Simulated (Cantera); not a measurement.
What does this Cantera script print?

```python
import numpy as np
import cantera as ct

gas_names = [...]  # 123 gases of nasa_gas.yaml made of C, H, O, Si
cond_names = """
    C(gr) C6H6(L) C7H8(L) C8H18(L),n-octa H2O(s) H2O(L) Si(cr) Si(L) SiC(b) SiO2(Lqz) SiO2(hqz) SiO2(L)
""".split()


# ... load() reads the species with a 1 bar reference pressure and builds the phases ...
atoms = {
    'SiC': {'Si': 1, 'C': 1},
    'O2': {'O': 2},
    'H2': {'H': 2},
}
top_T = {'C(gr)': 4500, 'SiC(b)': 3050}  # K; cautious upper limits of use, not melting points


# ... equilibrate(T, P, feed) seeds the gas with the atoms and calls Mixture.equilibrate('TP', solver="vcs", rtol=1e-11, max_steps=5000) ...
results = []
P = 4.6  # Pa
for T in [1050, 1150, 1250, 1350, 1450, 1550, 1650, 1750, 1850]:
    for m in [0.0099, 0.021, 0.043, 0.09, 0.19, 0.39, 0.82, 1.7]:
        feed = {'SiC': 1, 'O2': m, 'H2': 2.1}  # mol
        mix = equilibrate(T, P, feed)
        results.append((T, P, feed, dict(zip(mix.species_names, mix.species_moles))))

for T, P, feed, n in results:
    print(f"{T:7g} {feed['O2']:10.4g}  " + (" + ".join(c for c in cond_names if n.get(c, 0) > 1e-12) or "gas only"))
```

Result:

```
   1050     0.0099  SiC(b) + SiO2(hqz)
   1050      0.021  SiC(b) + SiO2(hqz)
   1050      0.043  SiC(b) + SiO2(hqz)
   1050       0.09  C(gr) + SiC(b) + SiO2(hqz)
   1050       0.19  C(gr) + SiC(b) + SiO2(hqz)
   1050       0.39  C(gr) + SiC(b) + SiO2(hqz)
   1050       0.82  C(gr) + SiC(b) + SiO2(hqz)
   1050        1.7  SiO2(hqz)
   1150     0.0099  SiC(b) + SiO2(hqz)
   1150      0.021  SiC(b) + SiO2(hqz)
   1150      0.043  SiC(b) + SiO2(hqz)
   1150       0.09  SiC(b) + SiO2(hqz)
   1150       0.19  SiC(b) + SiO2(hqz)
   1150       0.39  SiC(b) + SiO2(hqz)
   1150       0.82  SiC(b) + SiO2(hqz)
   1150        1.7  SiO2(hqz)
   1250     0.0099  SiC(b)
   1250      0.021  SiC(b)
   1250      0.043  SiC(b) + SiO2(hqz)
   1250       0.09  SiC(b) + SiO2(hqz)
   1250       0.19  SiC(b) + SiO2(hqz)
   1250       0.39  SiC(b) + SiO2(hqz)
   1250       0.82  SiC(b) + SiO2(hqz)
   1250        1.7  SiO2(hqz)
   1350     0.0099  SiC(b)
   1350      0.021  SiC(b)
   1350      0.043  SiC(b)
   1350       0.09  SiC(b)
   1350       0.19  SiC(b)
   1350       0.39  SiC(b)
   1350       0.82  SiC(b) + SiO2(hqz)
   1350        1.7  SiO2(hqz)
   1450     0.0099  SiC(b)
   1450      0.021  SiC(b)
   1450      0.043  SiC(b)
   1450       0.09  SiC(b)
   1450       0.19  SiC(b)
   1450       0.39  SiC(b)
   1450       0.82  SiC(b)
   1450        1.7  SiO2(hqz)
   1550     0.0099  SiC(b)
   1550      0.021  SiC(b)
   1550      0.043  SiC(b)
   1550       0.09  SiC(b)
   1550       0.19  SiC(b)
   1550       0.39  SiC(b)
   1550       0.82  SiC(b)
   1550        1.7  SiO2(hqz)
   1650     0.0099  SiC(b)
   1650      0.021  SiC(b)
   1650      0.043  SiC(b)
   1650       0.09  SiC(b)
   1650       0.19  SiC(b)
   1650       0.39  SiC(b)
   1650       0.82  SiC(b)
   1650        1.7  SiO2(hqz)
   1750     0.0099  SiC(b)
   1750      0.021  SiC(b)
   1750      0.043  SiC(b)
   1750       0.09  SiC(b)
   1750       0.19  SiC(b)
   1750       0.39  SiC(b)
   1750       0.82  SiC(b)
   1750        1.7  SiO2(L)
   1850     0.0099  SiC(b)
   1850      0.021  SiC(b)
   1850      0.043  SiC(b)
   1850       0.09  SiC(b)
   1850       0.19  SiC(b)
   1850       0.39  SiC(b)
   1850       0.82  SiC(b)
   1850        1.7  SiO2(L)
```

These are equilibrium values from Cantera (NASA tables, ideal gas, pure condensed phases), not measurements of a reactor. Mutual solubility and eutectic melting of coexisting phases are not modelled. The tables hold silica as quartz up to 1696 K and as liquid above; real silica turns to tridymite and cristobalite and melts near 1996 K.
